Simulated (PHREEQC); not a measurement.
## Acid mine or pickling water (model solution)

Model water analysis in mg/kgw, 50 °C, pH 2.77, pe 8.7: Na 1420; K 45.7; Ca 100; Mg 452; Cl 1050; S(6) as SO4 5720; Cu(2) 5.94; Al 433; Si as SiO2 3.31.

Cl is adjusted to close the charge balance.
Valence states are taken as typed.

All values are PHREEQC results (ion-association model, wateq4f.dat), not measurements.

**Question.** Give the saturation index SI = log(IAP/K) of Mirabilite (Na2SO4:10H2O), Gypsum (CaSO4:2H2O), Boehmite (AlOOH), Gibbsite (Al(OH)3), before anything precipitates. Which could form?

**Answer.** Mirabilite -4.78; Gypsum -0.77; Boehmite -2.29; Gibbsite -2.12. All of them are undersaturated. (pH 2.77.)

At this temperature some constants are extrapolated from 25 °C, and those without enthalpy data are left unchanged.

A positive SI says that a solid can form, not how fast.
